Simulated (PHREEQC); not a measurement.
Part of a PHREEQC output (ion-association model, wateq4f.dat) (species under 1e-09 mol/kgw left out):

```
Initial solution 1.

-----------------------------Solution composition------------------------------

	Elements           Molality       Moles

	Ca                7.500e-04   7.500e-04
	Cl                7.700e-01   7.700e-01
	K                 7.700e-01   7.700e-01
	Na                2.400e-02   2.400e-02
	P                 1.200e-02   1.200e-02
	S(6)              7.500e-04   7.500e-04

----------------------------Description of solution----------------------------

                                       pH  =   8.508      Charge balance
                                       pe  =   4.000
                        Activity of water  =   0.973
                 Ionic strength (mol/kgw)  =   8.025e-01
                       Mass of water (kg)  =   1.000e+00
                 Total alkalinity (eq/kg)  =   1.200e-02
                       Temperature (°C)  =  20.00
                  Electrical balance (eq)  =   3.602e-11
 Percent error, 100*(Cat-|An|)/(Cat+|An|)  =   0.00
                               Iterations  =   9
                                  Total H  = 1.110244e+02
                                  Total O  = 5.555722e+01

----------------------------Distribution of species----------------------------

                                               Log       Log       Log    mole V
   Species          Molality    Activity  Molality  Activity     Gamma  cm³/mol

   OH-             3.561e-06   2.128e-06    -5.448    -5.672    -0.223     (0)
   H+              4.134e-09   3.104e-09    -8.384    -8.508    -0.124      0.00
   H2O             5.551e+01   9.732e-01     1.744    -0.012     0.000     18.05
Ca            7.500e-04
   Ca+2            5.359e-04   1.340e-04    -3.271    -3.873    -0.602     (0)
   CaPO4-          1.178e-04   7.865e-05    -3.929    -4.104    -0.175     (0)
   CaHPO4          9.442e-05   1.136e-04    -4.025    -3.945     0.080     (0)
   CaSO4           1.510e-06   1.817e-06    -5.821    -5.741     0.080     (0)
   CaH2PO4+        4.071e-07   2.719e-07    -6.390    -6.566    -0.175     (0)
   CaOH+           1.017e-08   6.972e-09    -7.993    -8.157    -0.164     (0)
Cl            7.700e-01
   Cl-             7.700e-01   4.732e-01    -0.114    -0.325    -0.211     (0)
K             7.700e-01
   K+              7.673e-01   4.716e-01    -0.115    -0.326    -0.211     (0)
   KHPO4-          2.340e-03   1.563e-03    -2.631    -2.806    -0.175     (0)
   KSO4-           3.235e-04   2.161e-04    -3.490    -3.665    -0.175     (0)
Na            2.400e-02
   Na+             2.391e-02   1.700e-02    -1.621    -1.770    -0.148     (0)
   NaHPO4-         8.434e-05   5.634e-05    -4.074    -4.249    -0.175     (0)
   NaSO4-          8.799e-06   5.877e-06    -5.056    -5.231    -0.175     (0)
P             1.200e-02
   HPO4-2          9.222e-03   1.700e-03    -2.035    -2.770    -0.734     (0)
   KHPO4-          2.340e-03   1.563e-03    -2.631    -2.806    -0.175     (0)
   H2PO4-          1.309e-04   8.746e-05    -3.883    -4.058    -0.175     (0)
   CaPO4-          1.178e-04   7.865e-05    -3.929    -4.104    -0.175     (0)
   CaHPO4          9.442e-05   1.136e-04    -4.025    -3.945     0.080     (0)
   NaHPO4-         8.434e-05   5.634e-05    -4.074    -4.249    -0.175     (0)
   PO4-3           1.002e-05   2.230e-07    -4.999    -6.652    -1.652     (0)
   CaH2PO4+        4.071e-07   2.719e-07    -6.390    -6.566    -0.175     (0)
S(6)          7.500e-04
   SO4-2           4.162e-04   7.126e-05    -3.381    -4.147    -0.766     (0)
   KSO4-           3.235e-04   2.161e-04    -3.490    -3.665    -0.175     (0)
   NaSO4-          8.799e-06   5.877e-06    -5.056    -5.231    -0.175     (0)
   CaSO4           1.510e-06   1.817e-06    -5.821    -5.741     0.080     (0)

------------------------------Saturation indices-------------------------------

  Phase               SI** log IAP   log K(293 K,   1 atm)

  Gypsum           -3.46     -8.04   -4.58  CaSO4:2H2O
  H2(g)           -25.02    -28.14   -3.13  H2
  H2O(g)           -1.65     -0.01    1.64  H2O
  Halite           -3.67     -2.09    1.57  NaCl
  Hydroxyapatite    9.32      6.35   -2.97  Ca5(PO4)3OH
  Mirabilite       -6.45     -7.80   -1.35  Na2SO4:10H2O
  O2(g)           -34.90    -37.76   -2.85  O2
  Portlandite     -10.07     13.12   23.19  Ca(OH)2
  Thenardite       -7.51     -7.69   -0.17  Na2SO4

**For a gas, SI = log10(fugacity). Fugacity = pressure * phi / 1 atm.
  For ideal gases, phi = 1.
```

Question: What share of the Ca does its main species hold, and what mean charge does dissolved Ca carry?

Answer: Ca+2 holds 71 % of the Ca; over all its species the charge per Ca is 1.27.

This is a speciation only: nothing precipitates in the calculation. Examples of supersaturated solids here: Hydroxyapatite. Others may be too. Caution: at this ionic strength the ion-association model is outside its range; a Pitzer model would be the better tool where its parameters exist. H3PO4, which wateq4f.dat lacks, is added to it with the constant of phreeqc.dat. Rows of some solids may be left out of the saturation table. The pe isn't typed and stays at its default of 4, so the indices of metals, sulfur and redox gases mean little.
